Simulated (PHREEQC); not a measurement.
PHREEQC input (ion-association model, phreeqc.dat):

```
SOLUTION 1
  temp 45
  units mol/kgw
  pH 7 charge
  Cl 0.17
  Mg 0.037
  C(4) 0.00025
  Na 0.08325
  K 0.013
END
```

Output (species under 1e-10 mol/kgw left out):

```
Initial solution 1.

-----------------------------Solution composition------------------------------

	Elements           Molality       Moles

	C(4)              2.500e-04   2.500e-04
	Cl                1.700e-01   1.700e-01
	K                 1.300e-02   1.300e-02
	Mg                3.700e-02   3.700e-02
	Na                8.325e-02   8.325e-02

----------------------------Description of solution----------------------------

                                       pH  =   7.336      Charge balance
                                       pe  =   4.000
    Specific Conductance (µS/cm,  45°C)  = 24612
                        Density (g/cm³)  =   0.99700
                               Volume (L)  =   1.01240
                        Activity of water  =   0.995
                 Ionic strength (mol/kgw)  =   2.072e-01
                       Mass of water (kg)  =   1.000e+00
                 Total alkalinity (eq/kg)  =   2.500e-04
                       Total CO2 (mol/kg)  =   2.500e-04
                       Temperature (°C)  =  45.00
                  Electrical balance (eq)  =   1.505e-11
 Percent error, 100*(Cat-|An|)/(Cat+|An|)  =   0.00
                               Iterations  =   6
                                  Total H  = 1.110127e+02
                                  Total O  = 5.550696e+01

----------------------------Distribution of species----------------------------

                                               Log       Log       Log    mole V
   Species          Molality    Activity  Molality  Activity     Gamma  cm³/mol

   OH-             1.249e-06   8.690e-07    -5.903    -6.061    -0.158     -3.07
   H+              5.842e-08   4.618e-08    -7.233    -7.336    -0.102      0.00
   H2O             5.551e+01   9.948e-01     1.744    -0.002     0.000     18.19
C(4)          2.500e-04
   HCO3-           1.960e-04   1.444e-04    -3.708    -3.840    -0.133     26.48
   MgHCO3+         3.279e-05   2.321e-05    -4.484    -4.634    -0.150      6.11
   CO2             1.245e-05   1.305e-05    -4.905    -4.884     0.021     35.41
   NaHCO3          4.277e-06   4.486e-06    -5.369    -5.348     0.021      1.80
   MgCO3           2.982e-06   3.127e-06    -5.526    -5.505     0.021    -17.10
   NaCO3-          7.959e-07   5.864e-07    -6.099    -6.232    -0.133      1.51
   CO3-2           6.762e-07   1.992e-07    -6.170    -6.701    -0.531     -3.21
Cl            1.700e-01
   Cl-             1.700e-01   1.198e-01    -0.770    -0.922    -0.152     18.74
K             1.300e-02
   K+              1.300e-02   9.109e-03    -1.886    -2.041    -0.154      9.87
Mg            3.700e-02
   Mg+2            3.696e-02   1.210e-02    -1.432    -1.917    -0.485    -21.50
   MgHCO3+         3.279e-05   2.321e-05    -4.484    -4.634    -0.150      6.11
   MgOH+           6.802e-06   5.142e-06    -5.167    -5.289    -0.122     (0)
   MgCO3           2.982e-06   3.127e-06    -5.526    -5.505     0.021    -17.10
Na            8.325e-02
   Na+             8.324e-02   6.142e-02    -1.080    -1.212    -0.132     -0.16
   NaHCO3          4.277e-06   4.486e-06    -5.369    -5.348     0.021      1.80
   NaCO3-          7.959e-07   5.864e-07    -6.099    -6.232    -0.133      1.51

------------------------------Saturation indices-------------------------------

  Phase               SI** log IAP   log K(318 K,   1 atm)

  CO2(g)           -3.21     -4.88   -1.67  CO2
  H2(g)           -22.77    -25.90   -3.13  H2
  H2O(g)           -1.03     -0.00    1.03  H2O
  Halite           -3.72     -2.13    1.59  NaCl
  O2(g)           -31.52    -34.53   -3.01  O2
  Sylvite          -3.96     -2.96    0.99  KCl

**For a gas, SI = log10(fugacity). Fugacity = pressure * phi / 1 atm.
  For ideal gases, phi = 1.
```

Precipitation was switched off in this run. Species that the database lacks are ignored. At this temperature some constants are extrapolated from 25 °C, and those without enthalpy data are left unchanged. Rows of some solids may be left out of the saturation table. The pe isn't typed and stays at its default of 4, so the indices of metals, sulfur and redox gases mean little. Solids whose constants lack an enthalpy keep their 25 °C log K in the table.
